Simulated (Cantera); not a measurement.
## Reactions in the system B-F-N-O

Cantera with NASA thermochemical tables; ideal gases at 1 bar, condensed phases pure. Values are per mole of reaction as written; species without (g) are pure solids or liquids, kept so even where they would boil at 1 bar.

3 B2O2(g) + 3 F2(g) → 2 B2O3 + 2 BF3(g)

```csv
T (K),ΔH° (kJ),ΔS° (J/K),ΔG° (kJ),log10 K
1150,-3369.8,-625.5,-2650.5,120.39
1175,-3368.2,-624.2,-2634.9,117.13
1200,-3366.7,-622.9,-2619.3,114.01
1225,-3365.2,-621.6,-2603.7,111.02
1250,-3363.7,-620.4,-2588.2,108.15
1275,-3362.1,-619.2,-2572.7,105.40
1300,-3360.7,-618.0,-2557.2,102.75
```

2 NO(g) + B2O3 → 2 BN + 5 O(g)

```csv
T (K),ΔH° (kJ),ΔS° (J/K),ΔG° (kJ),log10 K
1150,1814.6,340.4,1423.2,-64.64
1175,1814.5,340.3,1414.7,-62.89
1200,1814.5,340.3,1406.1,-61.21
1225,1814.4,340.2,1397.6,-59.59
1250,1814.4,340.2,1389.1,-58.05
1275,1814.3,340.2,1380.6,-56.56
1300,1814.3,340.1,1372.1,-55.13
```
